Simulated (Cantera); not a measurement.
A freely propagating, adiabatic, planar premixed flame of C2H4 : O2 : N2 = 1 : 3.19 : 12 (molar parts), unburnt at 375 K and 0.760 atm; mixture-averaged transport, grid criteria slope 0.08 and curve 0.16, no radiation.

Model: GRI-Mech 3.0 (53 species, 325 reactions), integrated in Cantera. GRI-Mech 3.0 was tuned for natural gas; its chemistry of ethylene as a main component is partial and can be far from experiment. Burning velocities carry a grid error of a few per cent, more on coarse grids.

x: mole fraction of selected species; z is measured from the peak of heat release.

```json
[
 {"z (mm)": "-0.970", "T (K)": "375", "u (m/s)": "1.19", "x C2H4": "0.0618", "x O2": "0.197", "x H": "<1e-8", "x CO": "1.55e-7", "x HCN": "<1e-8", "x C2H6": "<1e-8"},
 {"z (mm)": "-0.647", "T (K)": "375", "u (m/s)": "1.19", "x C2H4": "0.0617", "x O2": "0.197", "x H": "<1e-8", "x CO": "5.39e-6", "x HCN": "<1e-8", "x C2H6": "1.19e-8"},
 {"z (mm)": "-0.485", "T (K)": "376", "u (m/s)": "1.19", "x C2H4": "0.0617", "x O2": "0.197", "x H": "<1e-8", "x CO": "3.37e-5", "x HCN": "<1e-8", "x C2H6": "1.04e-7"},
 {"z (mm)": "-0.323", "T (K)": "389", "u (m/s)": "1.24", "x C2H4": "0.0613", "x O2": "0.195", "x H": "<1e-8", "x CO": "0.000489", "x HCN": "<1e-8", "x C2H6": "2.84e-6"},
 {"z (mm)": "-0.162", "T (K)": "(withheld)", "u (m/s)": "2.13", "x C2H4": "0.0530", "x O2": "0.175", "x H": "3.17e-5", "x CO": "0.0123", "x HCN": "1.01e-7", "x C2H6": "0.000185"},
 {"z (mm)": "-0.0808", "T (K)": "(withheld)", "u (m/s)": "3.68", "x C2H4": "0.0327", "x O2": "0.136", "x H": "0.000874", "x CO": "0.0382", "x HCN": "4.57e-7", "x C2H6": "0.000306"},
 {"z (mm)": "0", "T (K)": "(withheld)", "u (m/s)": "5.17", "x C2H4": "0.00990", "x O2": "0.0919", "x H": "0.00358", "x CO": "0.0672", "x HCN": "1.30e-6", "x C2H6": "5.60e-5"},
 {"z (mm)": "0.0808", "T (K)": "1769", "u (m/s)": "5.95", "x C2H4": "0.00105", "x O2": "0.0627", "x H": "0.00691", "x CO": "0.0772", "x HCN": "1.93e-6", "x C2H6": "1.40e-6"},
 {"z (mm)": "0.162", "T (K)": "1837", "u (m/s)": "6.17", "x C2H4": "4.56e-5", "x O2": "0.0490", "x H": "0.00941", "x CO": "0.0707", "x HCN": "1.24e-6", "x C2H6": "<1e-8"},
 {"z (mm)": "0.323", "T (K)": "1888", "u (m/s)": "6.30", "x C2H4": "4.91e-8", "x O2": "0.0394", "x H": "0.0116", "x CO": "0.0555", "x HCN": "2.22e-7", "x C2H6": "<1e-8"},
 {"z (mm)": "0.647", "T (K)": "1952", "u (m/s)": "6.46", "x C2H4": "<1e-8", "x O2": "0.0340", "x H": "0.0114", "x CO": "0.0431", "x HCN": "<1e-8", "x C2H6": "<1e-8"},
 {"z (mm)": "1.29", "T (K)": "2032", "u (m/s)": "6.69", "x C2H4": "<1e-8", "x O2": "0.0310", "x H": "0.00893", "x CO": "0.0376", "x HCN": "<1e-8", "x C2H6": "<1e-8"},
 {"z (mm)": "2.59", "T (K)": "2122", "u (m/s)": "6.94", "x C2H4": "<1e-8", "x O2": "0.0282", "x H": "0.00583", "x CO": "0.0335", "x HCN": "<1e-8", "x C2H6": "<1e-8"}
]
```

Task: Some entries are withheld; supply them.

Result: 
- -0.162, T (K): 660
- -0.0808, T (K): 1119
- 0, T (K): 1548
